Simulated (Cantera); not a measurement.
Standard-state values (1 bar) from the NASA 1993 polynomials, evaluated with Cantera. Values are per mole of reaction as written; species without (g) are pure solids or liquids, kept so even where they would boil at 1 bar.

Problem. Between 300 and 1575 K, where is each reaction favourable under standard conditions?
- O₃(g) + 2 CrN = 2 N(g) + Cr₂O₃
- Cr + NO(g) = O(g) + CrN

Solution. 
- O₃(g) + 2 CrN = 2 N(g) + Cr₂O₃: ΔG° is -119 kJ at 300 K and -228 kJ at 1575 K; it stays negative (K > 1). ΔH° is -87 kJ and ΔS° 90 J/K at 1575 K.
- Cr + NO(g) = O(g) + CrN: ΔG° is 51 kJ at 300 K and 80 kJ at 1575 K; it stays positive (K < 1). ΔH° is 51 kJ and ΔS° -18 J/K at 1575 K.
